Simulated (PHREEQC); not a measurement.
PHREEQC input (ion-association model, phreeqc.dat):

```
SOLUTION 1
  temp 25
  units mmol/kgw
  pH 7 charge
  Cl 71.964
  Al 23
  Cu(2) 0.032
END
```

Output (species under 1e-08 mol/kgw left out):

```
Initial solution 1.

-----------------------------Solution composition------------------------------

	Elements           Molality       Moles

	Al                2.300e-02   2.300e-02
	Cl                7.196e-02   7.196e-02
	Cu(2)             3.200e-05   3.200e-05

----------------------------Description of solution----------------------------

                                       pH  =   2.622      Charge balance
                                       pe  =   4.000
    Specific Conductance (µS/cm,  25°C)  = 7621
                        Density (g/cm³)  =   0.99983
                               Volume (L)  =   1.00335
                        Activity of water  =   0.998
                 Ionic strength (mol/kgw)  =   1.409e-01
                       Mass of water (kg)  =   1.000e+00
                 Total alkalinity (eq/kg)  =  -2.900e-03
                       Temperature (°C)  =  25.00
                  Electrical balance (eq)  =   9.610e-10
 Percent error, 100*(Cat-|An|)/(Cat+|An|)  =   0.00
                               Iterations  =  13
                                  Total H  = 1.110154e+02
                                  Total O  = 5.550626e+01

----------------------------Distribution of species----------------------------

                                               Log       Log       Log    mole V
   Species          Molality    Activity  Molality  Activity     Gamma  cm³/mol

   H+              2.942e-03   2.387e-03    -2.531    -2.622    -0.091      0.00
   H2O             5.551e+01   9.983e-01     1.744    -0.001     0.000     18.07
Al            2.300e-02
   Al+3            2.296e-02   3.501e-03    -1.639    -2.456    -0.817    -40.97
   AlOH+2          4.192e-05   1.454e-05    -4.378    -4.837    -0.460    -27.02
   Al(OH)2+        6.211e-08   4.767e-08    -7.207    -7.322    -0.115     (0)
Cl            7.196e-02
   Cl-             7.196e-02   5.336e-02    -1.143    -1.273    -0.130     18.39
   CuCl+           2.092e-06   1.557e-06    -5.680    -5.808    -0.128      1.03
   CuCl2           4.319e-08   4.462e-08    -7.365    -7.351     0.014     31.02
Cu(2)         3.200e-05
   Cu+2            2.987e-05   1.084e-05    -4.525    -4.965    -0.440    -25.86
   CuCl+           2.092e-06   1.557e-06    -5.680    -5.808    -0.128      1.03
   CuCl2           4.319e-08   4.462e-08    -7.365    -7.351     0.014     31.02

------------------------------Saturation indices-------------------------------

  Phase               SI** log IAP   log K(298 K,   1 atm)

  Al(OH)3(a)       -5.39      5.41   10.80  Al(OH)3
  Gibbsite         -2.70      5.41    8.11  Al(OH)3
  H2(g)           -13.29    -16.39   -3.10  H2
  H2O(g)           -1.50     -0.00    1.50  H2O
  O2(g)           -56.70    -59.59   -2.89  O2

**For a gas, SI = log10(fugacity). Fugacity = pressure * phi / 1 atm.
  For ideal gases, phi = 1.
```

No solid was allowed to form. Rows of some solids may be left out of the saturation table. The pe isn't typed and stays at its default of 4, so the indices of metals, sulfur and redox gases mean little.
